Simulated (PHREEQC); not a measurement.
Consider water at 20 °C with 1.3e-05 mol/kgw H4SiO4. Closed to the air; pH follows from the charge balance.

The numbers come from PHREEQC with the ion-association model, phreeqc.dat.

### Question
Give the saturation index SI = log(IAP/K) of Quartz (SiO2), SiO2(a) (SiO2), Chalcedony (SiO2), before anything precipitates. Which could form?

### Answer
Quartz -0.83; SiO2(a) -2.13; Chalcedony -1.28. All of them are undersaturated. (pH 7.04.)
